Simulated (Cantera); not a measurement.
Standard-state values (1 bar) from the NASA 1993 polynomials, evaluated with Cantera. Values are per mole of reaction as written; species without (g) are pure solids or liquids, kept so even where they would boil at 1 bar.

Cl2(g) + 2 CsOH ⇌ 2 O(g) + 2 CsCl + H2(g)

```csv
T (K),ΔH° (kJ),ΔS° (J/K),ΔG° (kJ),log10 K,condensed phases
300,446.1,234.7,375.7,-65.42,"CsOH(s), CsCl(s)"
773,426.5,192.6,277.6,-18.76,"CsOH(l), CsCl(s)"
823,[?],[?],[?],[?],"CsOH(l), CsCl(s)"
873,[?],[?],[?],[?],"CsOH(l), CsCl(s)"
923,458.3,227.2,248.6,-14.07,"CsOH(l), CsCl(l)"
973,459.6,228.6,237.2,-12.73,"CsOH(l), CsCl(l)"
1023,460.9,229.9,225.7,-11.52,"CsOH(l), CsCl(l)"
```

Q: What belongs in the gaps?

A: 
- 823, ΔH° (kJ): 426.4
- 823, ΔS° (J/K): 192.5
- 823, ΔG° (kJ): 268.0
- 823, log10 K: -17.01
- 873, ΔH° (kJ): 426.4
- 873, ΔS° (J/K): 192.4
- 873, ΔG° (kJ): 258.4
- 873, log10 K: -15.46
